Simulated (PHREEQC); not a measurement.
Acid rinse or clean: speciation

Consider water at 25 °C with 0.015 mol/kgw HF, 0.13 mol/kgw AlCl3 and 0.00012 mol/kgw KCl. Closed to the air; pH follows from the charge balance.

Computed with PHREEQC (ion-association model, wateq4f.dat).

**Question.** Give the saturation index SI = log(IAP/K) of Gibbsite (Al(OH)3), Boehmite (AlOOH), before anything precipitates. Which could form?

**Answer.** Gibbsite -4.34; Boehmite -4.81. All of them are undersaturated. (pH 1.95.)

Ionic strength above about 0.7 mol/kgw puts this run outside the model's range. Fluoro complexes past AlF4- and FeF3 are missing from the database.

A positive SI says that a solid can form, not how fast.
